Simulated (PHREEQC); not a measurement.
Part of a PHREEQC output (ion-association model, phreeqc.dat) (species under 1e-09 mol/kgw left out):

```
Initial solution 1.

-----------------------------Solution composition------------------------------

	Elements           Molality       Moles

	Al                4.100e-05   4.100e-05
	C(4)              1.905e-03   1.905e-03
	K                 3.800e-03   3.800e-03
	N(5)              1.230e-04   1.230e-04

----------------------------Description of solution----------------------------

                                       pH  =  10.580      Charge balance
                                       pe  =   4.000
    Specific Conductance (µS/cm,  25°C)  = 546
                        Density (g/cm³)  =   0.99728
                               Volume (L)  =   1.00301
                        Activity of water  =   1.000
                 Ionic strength (mol/kgw)  =   5.115e-03
                       Mass of water (kg)  =   1.000e+00
                 Total alkalinity (eq/kg)  =   3.800e-03
                       Total CO2 (mol/kg)  =   1.905e-03
                       Temperature (°C)  =  25.00
                  Electrical balance (eq)  =  -5.967e-12
 Percent error, 100*(Cat-|An|)/(Cat+|An|)  =  -0.00
                               Iterations  =   9
                                  Total H  = 1.110136e+02
                                  Total O  = 5.551288e+01

----------------------------Distribution of species----------------------------

                                               Log       Log       Log    mole V
   Species          Molality    Activity  Molality  Activity     Gamma  cm³/mol

   OH-             4.159e-04   3.848e-04    -3.381    -3.415    -0.034     -4.07
   H2O             5.551e+01   9.999e-01     1.744    -0.000     0.000     18.07
Al            4.100e-05
   Al(OH)4-        4.100e-05   3.800e-05    -4.387    -4.420    -0.033     (0)
C(4)          1.905e-03
   CO3-2           1.315e-03   9.761e-04    -2.881    -3.010    -0.129     -5.12
   HCO3-           5.898e-04   5.474e-04    -3.229    -3.262    -0.032     24.73
   CO2             3.234e-08   3.237e-08    -7.490    -7.490     0.001     34.43
K             3.800e-03
   K+              3.800e-03   3.517e-03    -2.420    -2.454    -0.034      9.04
N(5)          1.230e-04
   NO3-            1.230e-04   1.137e-04    -3.910    -3.944    -0.034     29.53

------------------------------Saturation indices-------------------------------

  Phase               SI** log IAP   log K(298 K,   1 atm)

  Al(OH)3(a)       -3.14      7.66   10.80  Al(OH)3
  CO2(g)           -6.02     -7.49   -1.47  CO2
  Gibbsite         -0.45      7.66    8.11  Al(OH)3
  H2(g)           -29.21    -32.31   -3.10  H2
  H2O(g)           -1.50     -0.00    1.50  H2O
  O2(g)           -24.87    -27.76   -2.89  O2

**For a gas, SI = log10(fugacity). Fugacity = pressure * phi / 1 atm.
  For ideal gases, phi = 1.
```

Problem. What share of the C does its main species hold, and what mean charge does dissolved C carry?

Solution. CO3-2 holds 69 % of the C; over all its species the charge per C is -1.69.

This is a speciation only: nothing precipitates in the calculation. Complexes and solids missing from the database can't appear. Rows of some solids may be left out of the saturation table. The pe isn't typed and stays at its default of 4, so the indices of metals, sulfur and redox gases mean little.
